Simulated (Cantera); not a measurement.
Standard-state values (1 bar) from the NASA 1993 polynomials, evaluated with Cantera. Values are per mole of reaction as written; species without (g) are pure solids or liquids, kept so even where they would boil at 1 bar.

N2O(g) + 6 H(g) + Hg ⇌ HgO + 2 NH3(g)

```tsv
T (K)	ΔH° (kJ)	ΔS° (J/K)	ΔG° (kJ)	log10 K
300	(withheld)	(withheld)	(withheld)	(withheld)
450	-1583.0	-557.9	-1332.0	154.61
500	(withheld)	(withheld)	(withheld)	(withheld)
550	-1589.3	-570.4	-1275.5	121.14
600	-1592.1	-575.4	-1246.9	108.55
650	(withheld)	(withheld)	(withheld)	(withheld)
700	-1597.4	-583.5	-1188.9	88.72
750	-1599.8	-586.9	-1159.7	80.76
800	(withheld)	(withheld)	(withheld)	(withheld)
```

**Question.** What belongs in the gaps?

**Answer.** 
- 300, ΔH° (kJ): -1572.4
- 300, ΔS° (J/K): -529.0
- 300, ΔG° (kJ): -1413.7
- 300, log10 K: 246.14
- 500, ΔH° (kJ): -1586.2
- 500, ΔS° (J/K): -564.7
- 500, ΔG° (kJ): -1303.9
- 500, log10 K: 136.22
- 650, ΔH° (kJ): -1594.8
- 650, ΔS° (J/K): -579.8
- 650, ΔG° (kJ): -1218.0
- 650, log10 K: 97.88
- 800, ΔH° (kJ): -1602.1
- 800, ΔS° (J/K): -589.9
- 800, ΔG° (kJ): -1130.2
- 800, log10 K: 73.79
